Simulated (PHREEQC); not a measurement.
PHREEQC input (ion-association model, wateq4f.dat):

```
SOLUTION 1
  temp 24
  units mmol/kgw
  pH 7 charge
  S(6) 7.6
  Cl 9.6
  Fe(3) 3.2
END
```

Output (species under 1e-08 mol/kgw left out):

```
Initial solution 1.

-----------------------------Solution composition------------------------------

	Elements           Molality       Moles

	Cl                9.600e-03   9.600e-03
	Fe(3)             3.200e-03   3.200e-03
	S(6)              7.600e-03   7.600e-03

----------------------------Description of solution----------------------------

                                       pH  =   1.933      Charge balance
                                       pe  =   4.000
                        Activity of water  =   0.999
                 Ionic strength (mol/kgw)  =   2.147e-02
                       Mass of water (kg)  =   1.000e+00
                 Total alkalinity (eq/kg)  =  -2.160e-02
                       Temperature (°C)  =  24.00
                  Electrical balance (eq)  =   8.159e-12
 Percent error, 100*(Cat-|An|)/(Cat+|An|)  =   0.00
                               Iterations  =  15
                                  Total H  = 1.110279e+02
                                  Total O  = 5.553674e+01

----------------------------Distribution of species----------------------------

                                               Log       Log       Log    mole V
   Species          Molality    Activity  Molality  Activity     Gamma  cm³/mol

   H+              1.315e-02   1.166e-02    -1.881    -1.933    -0.052      0.00
   H2O             5.551e+01   9.995e-01     1.744    -0.000     0.000     18.06
Cl            9.600e-03
   Cl-             9.545e-03   8.246e-03    -2.020    -2.084    -0.064     (0)
   FeCl+2          5.220e-05   3.000e-05    -4.282    -4.523    -0.241     (0)
   FeCl2+          1.315e-06   1.141e-06    -5.881    -5.943    -0.062     (0)
Fe(3)         3.200e-03
   FeSO4+          2.459e-03   2.141e-03    -2.609    -2.669    -0.060     (0)
   Fe+3            3.658e-04   1.244e-04    -3.437    -3.905    -0.469     (0)
   FeHSO4+2        1.182e-04   6.690e-05    -3.927    -4.175    -0.247     (0)
   FeOH+2          1.129e-04   6.486e-05    -3.947    -4.188    -0.241     (0)
   Fe(SO4)2-       8.635e-05   7.490e-05    -4.064    -4.126    -0.062     (0)
   FeCl+2          5.220e-05   3.000e-05    -4.282    -4.523    -0.241     (0)
   Fe(OH)2+        2.030e-06   1.772e-06    -5.692    -5.752    -0.059     (0)
   FeCl2+          1.315e-06   1.141e-06    -5.881    -5.943    -0.062     (0)
   Fe2(OH)2+4      1.150e-06   1.180e-07    -5.939    -6.928    -0.989     (0)
S(6)          7.600e-03
   SO4-2           2.799e-03   1.605e-03    -2.553    -2.794    -0.241     (0)
   FeSO4+          2.459e-03   2.141e-03    -2.609    -2.669    -0.060     (0)
   HSO4-           2.051e-03   1.781e-03    -2.688    -2.749    -0.061     (0)
   FeHSO4+2        1.182e-04   6.690e-05    -3.927    -4.175    -0.247     (0)
   Fe(SO4)2-       8.635e-05   7.490e-05    -4.064    -4.126    -0.062     (0)

------------------------------Saturation indices-------------------------------

  Phase               SI** log IAP   log K(297 K,   1 atm)

  Fe(OH)2.7Cl.3     3.73      0.69   -3.04  Fe(OH)2.7Cl0.3
  Fe(OH)3(a)       -3.00      1.89    4.89  Fe(OH)3
  Goethite          2.86      1.89   -0.96  FeOOH
  H2(g)           -11.87    -15.01   -3.15  H2
  H2O(g)           -1.54     -0.00    1.54  H2O
  Hematite          7.72      3.79   -3.93  Fe2O3
  JarositeH        -2.39     -7.64   -5.25  (H3O)Fe3(SO4)2(OH)6
  Maghemite        -2.60      3.79    6.39  Fe2O3
  O2(g)           -59.80    -62.68   -2.89  O2

**For a gas, SI = log10(fugacity). Fugacity = pressure * phi / 1 atm.
  For ideal gases, phi = 1.
```

Precipitation was switched off in this run. The solution is supersaturated, for example in Hematite (slow to form), Goethite (slow to form), so a real one may precipitate; this is no full list. Rows of some solids may be left out of the saturation table. The pe isn't typed and stays at its default of 4, so the indices of metals, sulfur and redox gases mean little.
